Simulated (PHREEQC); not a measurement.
PHREEQC input (Pitzer model, pitzer.dat):

```
SOLUTION 1
  temp 25
  units mol/kgw
  pH 7 charge
  S(6) 0.02
  C(4) 0.00018
  Na 0.00018
  Cl 0.00196
  Mg 0.00098
END
```

Output (species under 1e-08 mol/kgw left out):

```
Initial solution 1.

-----------------------------Solution composition------------------------------

	Elements           Molality       Moles

	C(4)              1.800e-04   1.800e-04
	Cl                1.960e-03   1.960e-03
	Mg                9.800e-04   9.800e-04
	Na                1.800e-04   1.800e-04
	S(6)              2.000e-02   2.000e-02

----------------------------Description of solution----------------------------

                                       pH  =   1.620      Charge balance
                                       pe  =   4.000
    Specific Conductance (µS/cm,  25°C)  = 10760
                        Density (g/cm³)  =   0.99851
                               Volume (L)  =   1.00356
                        Activity of water  =   0.999
                 Ionic strength (mol/kgw)  =   4.134e-02
                       Mass of water (kg)  =   1.000e+00
                 Total alkalinity (eq/kg)  =  -3.982e-02
                       Total CO2 (mol/kg)  =   1.800e-04
                       Temperature (°C)  =  25.00
                  Electrical balance (eq)  =  -5.524e-12
 Percent error, 100*(Cat-|An|)/(Cat+|An|)  =  -0.00
                               Iterations  =  16
                         Gamma iterations  =   3
                      Osmotic coefficient  =   0.90587
                         Density of water  =   0.99704
                                  Total H  = 1.110523e+02
                                  Total O  = 5.558658e+01

----------------------------Distribution of species----------------------------

                                                    MacInnes  MacInnes
                                MacInnes       Log       Log       Log    mole V
   Species          Molality    Activity  Molality  Activity     Gamma  cm³/mol

   H+              2.902e-02   2.401e-02    -1.537    -1.620    -0.082      0.00
   H2O             5.551e+01   9.991e-01     1.744    -0.000     0.000     18.07
C(4)          1.800e-04
   CO2             1.800e-04   1.803e-04    -3.745    -3.744     0.001     34.43
Cl            1.960e-03
   Cl-             1.960e-03   1.621e-03    -2.708    -2.790    -0.082     18.23
Mg            9.800e-04
   Mg+2            9.800e-04   4.031e-04    -3.009    -3.395    -0.386    -21.36
Na            1.800e-04
   Na+             1.800e-04   1.502e-04    -3.745    -3.823    -0.079     -1.24
S(6)          2.000e-02
   HSO4-           1.080e-02   9.052e-03    -1.967    -2.043    -0.077     40.44
   SO4-2           9.202e-03   3.958e-03    -2.036    -2.403    -0.366     15.25

------------------------------Saturation indices-------------------------------

  Phase               SI** log IAP   log K(298 K,   1 atm)

  Bischofite      -13.57     -8.98    4.59  MgCl2:6H2O
  Brucite         -17.27    -28.15  -10.88  Mg(OH)2
  Burkeite        -44.16    -44.93   -0.77  Na6CO3(SO4)2
  CO2(g)           -2.28     -3.74   -1.47  CO2
  Epsomite         -3.95     -5.80   -1.85  MgSO4:7H2O
  H2O(g)           -1.50     -0.00    1.50  H2O
  Halite           -8.19     -6.61    1.58  NaCl
  Hexahydrite      -4.23     -5.80   -1.57  MgSO4:6H2O
  Kieserite        -5.53     -5.80   -0.27  MgSO4:H2O
  Leonhardite      -4.91     -5.80   -0.89  MgSO4:4H2O
  Magnesite       -12.75    -20.58   -7.83  MgCO3
  MgCl2_2H2O      -23.53     -8.98   14.56  MgCl2:2H2O
  MgCl2_4H2O      -15.95     -8.98    6.98  MgCl2:4H2O
  Mirabilite       -8.81    -10.05   -1.24  Na2SO4:10H2O
  Nahcolite       -11.89    -22.63  -10.74  NaHCO3
  Natron          -24.01    -24.84   -0.82  Na2CO3:10H2O
  Pentahydrite     -4.51     -5.80   -1.28  MgSO4:5H2O
  Thenardite       -9.75    -10.05   -0.30  Na2SO4
  Trona           -36.08    -47.46  -11.38  Na3H(CO3)2:2H2O

**For a gas, SI = log10(fugacity). Fugacity = pressure * phi / 1 atm.
  For ideal gases, phi = 1.
```

No solid was allowed to form. Rows of some solids may be left out of the saturation table. The pe isn't typed and stays at its default of 4, so the indices of metals, sulfur and redox gases mean little.
